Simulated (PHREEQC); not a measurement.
A solution holds 0.0035 mol HF, 0.0068 mol (CH3)4NF and 0.00015 mol H3PO4 per kg of water, at 25 °C. Closed to the air; pH follows from the charge balance.

Model: ion-association model, wateq4f.dat, run in PHREEQC.

Each row changes one thing in this solution. This is a speciation only: nothing precipitates in the calculation.

| case | pH | ionic strength (mol/kgw) | F- (mol/kgw) | HF (mol/kgw) | H2PO4- (mol/kgw) | HF2- (mol/kgw) |
|---|---|---|---|---|---|---|
| as made | 3.48 | 0.00716 | 0.00693 | 0.00315 | 0.000143 | 8.39e-5 |
| H3PO4 from 0.00015 to 0.0015 mol/kgw | 3.29 | 0.00736 | 0.00587 | 0.00416 | 0.00140 | 9.37e-5 |
| H3PO4 from 0.00015 to 1.5e-05 mol/kgw | 3.50 | 0.00714 | 0.00705 | 0.00304 | 1.44e-5 | 8.24e-5 |
| H3PO4 from 0.00015 to 0.0003 mol/kgw | 3.46 | 0.00718 | 0.00681 | 0.00327 | 0.000286 | 8.54e-5 |
| temperature from 25 to 60 °C | 3.73 | 0.00700 | 0.00676 | 0.00333 | 0.000145 | 9.90e-5 |
| 0.0001 mol/kgw HBr added | 3.46 | 0.00717 | 0.00685 | 0.00323 | 0.000143 | 8.50e-5 |
| HF left out | 4.84 | 0.00682 | 0.00666 | 0.000131 | 0.000149 | 3.37e-6 |

(CH3)4N+ isn't in the database: it is added as a free cation with an ion size of 4 Å. H3PO4, which wateq4f.dat lacks, is added to it with the constant of phreeqc.dat. Constants without temperature data keep their 25 °C values here.
